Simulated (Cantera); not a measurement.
Cantera run:

```python
import numpy as np
import cantera as ct

gas_names = """
    C CN CO CO2 C2 CCN CNC C2N2 C2O C3 C3O2 C4 C4N2 C5 N NCO NO NO2 NO3 N2 N2O O O2 O3 Si SiC SiC2 SiN
    SiO SiO2 Si2 Si2C Si2N Si3
""".split()
cond_names = """
    C(gr) Si(cr) Si(L) SiC(b) SiO2(Lqz) SiO2(hqz) SiO2(L) Si2N2O(s) Si3N4(a)
""".split()


# ... load() reads the species with a 1 bar reference pressure and builds the phases ...
atoms = {
    'SiC': {'Si': 1, 'C': 1},
    'N2O': {'N': 2, 'O': 1},
    'N2': {'N': 2},
}
top_T = {'C(gr)': 4500, 'SiC(b)': 3050, 'Si2N2O(s)': 2100, 'Si3N4(a)': 2400}  # K; cautious upper limits of use, not melting points


# ... equilibrate(T, P, feed) seeds the gas with the atoms and calls Mixture.equilibrate('TP', solver="vcs", rtol=1e-11, max_steps=5000) ...
results = []
feed = {'SiC': 1, 'N2O': 0.035, 'N2': 3.2}  # mol
for P in [0.1, 0.75, 5.6, 42, 320, 2400, 18000, 130000, 1000000]:
    for T in [1123, 1173, 1223, 1273, 1323, 1373, 1423, 1473, 1523, 1573, 1623, 1673, 1723]:
        mix = equilibrate(T, P, feed)
        results.append((T, P, feed, dict(zip(mix.species_names, mix.species_moles))))

for T, P, feed, n in results:
    print(f"{T:7g} {P:10.4g}  " + (" + ".join(c for c in cond_names if n.get(c, 0) > 1e-12) or "gas only"))
```

Result:

```
   1123        0.1  SiC(b) + Si2N2O(s)
   1173        0.1  SiC(b) + Si2N2O(s)
   1223        0.1  SiC(b) + Si2N2O(s)
   1273        0.1  SiC(b) + Si2N2O(s)
   1323        0.1  SiC(b)
   1373        0.1  SiC(b)
   1423        0.1  SiC(b)
   1473        0.1  SiC(b)
   1523        0.1  SiC(b)
   1573        0.1  SiC(b)
   1623        0.1  SiC(b)
   1673        0.1  SiC(b)
   1723        0.1  C(gr) + SiC(b)
   1123       0.75  C(gr) + SiC(b) + Si2N2O(s)
   1173       0.75  SiC(b) + Si2N2O(s)
   1223       0.75  SiC(b) + Si2N2O(s)
   1273       0.75  SiC(b) + Si2N2O(s)
   1323       0.75  SiC(b) + Si2N2O(s)
   1373       0.75  SiC(b)
   1423       0.75  SiC(b)
   1473       0.75  SiC(b)
   1523       0.75  SiC(b)
   1573       0.75  SiC(b)
   1623       0.75  SiC(b)
   1673       0.75  SiC(b)
   1723       0.75  SiC(b)
   1123        5.6  C(gr) + SiC(b) + Si2N2O(s)
   1173        5.6  C(gr) + SiC(b) + Si2N2O(s)
   1223        5.6  C(gr) + SiC(b) + Si2N2O(s)
   1273        5.6  SiC(b) + Si2N2O(s)
   1323        5.6  SiC(b) + Si2N2O(s)
   1373        5.6  SiC(b) + Si2N2O(s)
   1423        5.6  SiC(b) + Si2N2O(s)
   1473        5.6  SiC(b)
   1523        5.6  SiC(b)
   1573        5.6  SiC(b)
   1623        5.6  SiC(b)
   1673        5.6  SiC(b)
   1723        5.6  SiC(b)
   1123         42  C(gr) + Si2N2O(s) + Si3N4(a)
   1173         42  C(gr) + Si2N2O(s) + Si3N4(a)
   1223         42  C(gr) + SiC(b) + Si2N2O(s)
   1273         42  C(gr) + SiC(b) + Si2N2O(s)
   1323         42  SiC(b) + Si2N2O(s)
   1373         42  SiC(b) + Si2N2O(s)
   1423         42  SiC(b) + Si2N2O(s)
   1473         42  SiC(b) + Si2N2O(s)
   1523         42  SiC(b) + Si2N2O(s)
   1573         42  SiC(b)
   1623         42  SiC(b)
   1673         42  SiC(b)
   1723         42  SiC(b)
   1123        320  C(gr) + Si2N2O(s) + Si3N4(a)
   1173        320  C(gr) + Si2N2O(s) + Si3N4(a)
   1223        320  C(gr) + Si2N2O(s) + Si3N4(a)
   1273        320  C(gr) + Si2N2O(s) + Si3N4(a)
   1323        320  C(gr) + SiC(b) + Si2N2O(s)
   1373        320  C(gr) + SiC(b) + Si2N2O(s)
   1423        320  SiC(b) + Si2N2O(s)
   1473        320  SiC(b) + Si2N2O(s)
   1523        320  SiC(b) + Si2N2O(s)
   1573        320  SiC(b) + Si2N2O(s)
   1623        320  SiC(b) + Si2N2O(s)
   1673        320  SiC(b)
   1723        320  SiC(b)
   1123       2400  C(gr) + Si2N2O(s) + Si3N4(a)
   1173       2400  C(gr) + Si2N2O(s) + Si3N4(a)
   1223       2400  C(gr) + Si2N2O(s) + Si3N4(a)
   1273       2400  C(gr) + Si2N2O(s) + Si3N4(a)
   1323       2400  C(gr) + Si2N2O(s) + Si3N4(a)
   1373       2400  C(gr) + Si2N2O(s) + Si3N4(a)
   1423       2400  C(gr) + SiC(b) + Si2N2O(s)
   1473       2400  C(gr) + SiC(b) + Si2N2O(s)
   1523       2400  SiC(b) + Si2N2O(s)
   1573       2400  SiC(b) + Si2N2O(s)
   1623       2400  SiC(b) + Si2N2O(s)
   1673       2400  SiC(b) + Si2N2O(s)
   1723       2400  SiC(b) + Si2N2O(s)
   1123    1.8e+04  C(gr) + Si2N2O(s) + Si3N4(a)
   1173    1.8e+04  C(gr) + Si2N2O(s) + Si3N4(a)
   1223    1.8e+04  C(gr) + Si2N2O(s) + Si3N4(a)
   1273    1.8e+04  C(gr) + Si2N2O(s) + Si3N4(a)
   1323    1.8e+04  C(gr) + Si2N2O(s) + Si3N4(a)
   1373    1.8e+04  C(gr) + Si2N2O(s) + Si3N4(a)
   1423    1.8e+04  C(gr) + Si2N2O(s) + Si3N4(a)
   1473    1.8e+04  C(gr) + Si2N2O(s) + Si3N4(a)
   1523    1.8e+04  C(gr) + Si2N2O(s) + Si3N4(a)
   1573    1.8e+04  C(gr) + SiC(b) + Si2N2O(s)
   1623    1.8e+04  C(gr) + SiC(b) + Si2N2O(s)
   1673    1.8e+04  SiC(b) + Si2N2O(s)
   1723    1.8e+04  SiC(b) + Si2N2O(s)
   1123    1.3e+05  C(gr) + Si2N2O(s) + Si3N4(a)
   1173    1.3e+05  C(gr) + Si2N2O(s) + Si3N4(a)
   1223    1.3e+05  C(gr) + Si2N2O(s) + Si3N4(a)
   1273    1.3e+05  C(gr) + Si2N2O(s) + Si3N4(a)
   1323    1.3e+05  C(gr) + Si2N2O(s) + Si3N4(a)
   1373    1.3e+05  C(gr) + Si2N2O(s) + Si3N4(a)
   1423    1.3e+05  C(gr) + Si2N2O(s) + Si3N4(a)
   1473    1.3e+05  C(gr) + Si2N2O(s) + Si3N4(a)
   1523    1.3e+05  C(gr) + Si2N2O(s) + Si3N4(a)
   1573    1.3e+05  C(gr) + Si2N2O(s) + Si3N4(a)
   1623    1.3e+05  C(gr) + Si2N2O(s) + Si3N4(a)
   1673    1.3e+05  C(gr) + Si2N2O(s) + Si3N4(a)
   1723    1.3e+05  C(gr) + Si2N2O(s) + Si3N4(a)
   1123      1e+06  C(gr) + Si2N2O(s) + Si3N4(a)
   1173      1e+06  C(gr) + Si2N2O(s) + Si3N4(a)
   1223      1e+06  C(gr) + Si2N2O(s) + Si3N4(a)
   1273      1e+06  C(gr) + Si2N2O(s) + Si3N4(a)
   1323      1e+06  C(gr) + Si2N2O(s) + Si3N4(a)
   1373      1e+06  C(gr) + Si2N2O(s) + Si3N4(a)
   1423      1e+06  C(gr) + Si2N2O(s) + Si3N4(a)
   1473      1e+06  C(gr) + Si2N2O(s) + Si3N4(a)
   1523      1e+06  C(gr) + Si2N2O(s) + Si3N4(a)
   1573      1e+06  C(gr) + Si2N2O(s) + Si3N4(a)
   1623      1e+06  C(gr) + Si2N2O(s) + Si3N4(a)
   1673      1e+06  C(gr) + Si2N2O(s) + Si3N4(a)
   1723      1e+06  C(gr) + Si2N2O(s) + Si3N4(a)
```

Method: chemical equilibrium by Gibbs-energy minimisation in Cantera with the NASA 1993 tables (ideal gas, pure condensed phases). Mutual solubility and eutectic melting of coexisting phases are not modelled.
